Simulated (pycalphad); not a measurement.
All values are pycalphad results on the COST 507 light-alloy database (1999) (1 atm), not direct measurements. No gas phase is included, though pure Mg would boil below 1650 K. The data set is of 1999 and partly superseded. Diffusion is slow at the low end, where real alloys seldom reach equilibrium.

Molar enthalpy of Mg-7.44Cu-12.24Si (at.%) in equilibrium (SER reference):

| T (K) | H (kJ/mol) | phases |
|---|---|---|
| 1650 | 45.75 | liquid |
| 1550 | 42.42 | liquid |
| 1450 | 39.10 | liquid |
| 1350 | 35.77 | liquid |
| 1250 | 32.45 | liquid |
| 1200 | 30.80 | liquid |
| 1150 | 29.11 | liquid + MG2SI |
| 1050 | 21.25 | liquid + MG2SI |
| 950 | 15.72 | liquid + MG2SI |
| 850 | 11.34 | liquid + MG2SI |
| 750 | 1.68 | hcp + MG2SI + CUMG2 |
| 700 | 0.28 | hcp + MG2SI + CUMG2 |
| 650 | -1.09 | hcp + MG2SI + CUMG2 |
| 550 | -3.78 | hcp + MG2SI + CUMG2 |
| 450 | -6.38 | hcp + MG2SI + CUMG2 |
| 350 | -8.88 | hcp + MG2SI + CUMG2 |

Cooling from 1200 K to 750 K, across the freezing range, releases 29.1 kJ/mol, or 1050 J/g. The slope is 33 J/(mol K) in the liquid and 28 J/(mol K) just below the solidus, where it includes any heat of precipitation. Liquidus 1151 K, solidus 752 K. Changes were sought between steps of 50 K, so a narrower field can be missed.

Database names, with the compositions (at.%) that they take in these runs: MG2SI: Mg 67 Si 33; CUMG2: Mg 67 Cu 33.
